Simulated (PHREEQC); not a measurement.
## Polishing slurry liquid: an equilibrium model

A solution holds 0.99 mmol/kgw NH3, 0.099 mmol/kgw H4SiO4 and 5.5 mmol/kgw CO2, at 15 °C. Closed to the air; pH follows from the charge balance.

Equilibrium calculation in PHREEQC: ion-association model, phreeqc.dat.

Q: Give the saturation index SI = log(IAP/K) of Quartz (SiO2), SiO2(a) (SiO2), Chalcedony (SiO2), before anything precipitates. Which could form?

A: Quartz +0.13; SiO2(a) -1.21; Chalcedony -0.33. Supersaturated: Quartz. (pH 5.75.)
